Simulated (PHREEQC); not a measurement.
Part of a PHREEQC output (ion-association model, wateq4f.dat) (species under 1e-09 mol/kgw left out):

```
Initial solution 1.

-----------------------------Solution composition------------------------------

	Elements           Molality       Moles

	Al                1.400e-04   1.400e-04
	C(4)              1.200e-05   1.200e-05
	N(5)              4.200e-04   4.200e-04
	S(6)              2.500e-03   2.500e-03

----------------------------Description of solution----------------------------

                                       pH  =   2.387      Charge balance
                                       pe  =   4.000
                        Activity of water  =   1.000
                 Ionic strength (mol/kgw)  =   6.609e-03
                       Mass of water (kg)  =   1.000e+00
                 Total alkalinity (eq/kg)  =  -5.000e-03
                       Total CO2 (mol/kg)  =   1.200e-05
                       Temperature (°C)  =  25.00
                  Electrical balance (eq)  =   1.845e-14
 Percent error, 100*(Cat-|An|)/(Cat+|An|)  =   0.00
                               Iterations  =  12
                                  Total H  = 1.110174e+02
                                  Total O  = 5.551750e+01

----------------------------Distribution of species----------------------------

                                               Log       Log       Log    mole V
   Species          Molality    Activity  Molality  Activity     Gamma  cm³/mol

   H+              4.432e-03   4.104e-03    -2.353    -2.387    -0.033      0.00
   H2O             5.551e+01   9.999e-01     1.744    -0.000     0.000     18.07
Al            1.400e-04
   AlSO4+          9.415e-05   8.646e-05    -4.026    -4.063    -0.037     (0)
   Al+3            4.185e-05   2.093e-05    -4.378    -4.679    -0.301     (0)
   Al(SO4)2-       3.889e-06   3.571e-06    -5.410    -5.447    -0.037     (0)
   AlOH+2          7.072e-08   5.066e-08    -7.150    -7.295    -0.145     (0)
   AlHSO4+2        4.437e-08   3.146e-08    -7.353    -7.502    -0.149     (0)
C(4)          1.200e-05
   CO2             1.200e-05   1.202e-05    -4.921    -4.920     0.001     (0)
   HCO3-           1.415e-09   1.302e-09    -8.849    -8.885    -0.036     (0)
N(5)          4.200e-04
   NO3-            4.200e-04   3.845e-04    -3.377    -3.415    -0.038     (0)
S(6)          2.500e-03
   SO4-2           1.830e-03   1.306e-03    -2.737    -2.884    -0.147     (0)
   HSO4-           5.675e-04   5.212e-04    -3.246    -3.283    -0.037     (0)
   AlSO4+          9.415e-05   8.646e-05    -4.026    -4.063    -0.037     (0)
   Al(SO4)2-       3.889e-06   3.571e-06    -5.410    -5.447    -0.037     (0)
   AlHSO4+2        4.437e-08   3.146e-08    -7.353    -7.502    -0.149     (0)

------------------------------Saturation indices-------------------------------

  Phase               SI** log IAP   log K(298 K,   1 atm)

  Al(OH)3(a)       -8.32      2.48   10.80  Al(OH)3
  Basaluminite    -20.43      2.27   22.70  Al4(OH)10SO4
  Boehmite         -6.10      2.48    8.58  AlOOH
  CO2(g)           -3.45     -4.92   -1.47  CO2
  Diaspore         -4.40      2.48    6.88  AlOOH
  Gibbsite         -5.63      2.48    8.11  Al(OH)3
  H2(g)           -12.77    -15.92   -3.15  H2
  H2O(g)           -1.51     -0.00    1.51  H2O
  Jurbanite        -1.95     -5.18   -3.23  AlOHSO4
  O2(g)           -57.64    -60.53   -2.89  O2

**For a gas, SI = log10(fugacity). Fugacity = pressure * phi / 1 atm.
  For ideal gases, phi = 1.
```

Q: What share of the S does its main species hold, and what mean charge does dissolved S carry?

A: SO4-2 holds 73 % of the S; over all its species the charge per S is -1.66.

This is a speciation only: nothing precipitates in the calculation. Rows of some solids may be left out of the saturation table. The pe isn't typed and stays at its default of 4, so the indices of metals, sulfur and redox gases mean little.
